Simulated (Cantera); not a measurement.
A Cantera script and its output.

```python
import numpy as np
import cantera as ct

gas = ct.Solution("gri30.yaml")


def delay(T, t_max=10):
    gas.TPX = T, 1000000, {'C2H4': 1, 'O2': 1.67, 'N2': 5.17}
    reactor = ct.IdealGasConstPressureReactor(gas, clone=False)
    net = ct.ReactorNet([reactor])
    net.rtol, net.atol = 1e-8, 1e-16
    while net.time < t_max:
        t_old, T_old = net.time, reactor.T
        net.step()
        if reactor.T > T + 400:  # ignition: a rise of 400 K
            return t_old + (T + 400 - T_old) / (reactor.T - T_old) * (net.time - t_old)
    return np.nan


taus = []
for T in [1298, 1373, 1448, 1523, 1598, 1673, 1748, 1823, 1898, 1973]:
    taus.append(delay(T))
    print(f"T0 = {T:6g} K   tau = {taus[-1]:.4e} s")
```

It prints:

```
T0 =   1298 K   tau = 8.9815e-05 s
T0 =   1373 K   tau = 2.1841e-05 s
T0 =   1448 K   tau = 7.6386e-06 s
T0 =   1523 K   tau = 3.8939e-06 s
T0 =   1598 K   tau = 2.4553e-06 s
T0 =   1673 K   tau = 1.7360e-06 s
T0 =   1748 K   tau = 1.3151e-06 s
T0 =   1823 K   tau = 1.0422e-06 s
T0 =   1898 K   tau = 8.5205e-07 s
T0 =   1973 K   tau = 7.1210e-07 s
```

Cantera simulation using GRI-Mech 3.0 (53 species, 325 reactions); the numbers are that mechanism's predictions, not measurements. GRI-Mech 3.0 was tuned for natural gas; its chemistry of ethylene as a main component is partial and can be far from experiment. Where the delays flatten at high temperature, the 400 K rule measures the pace of heat release, not the induction time.
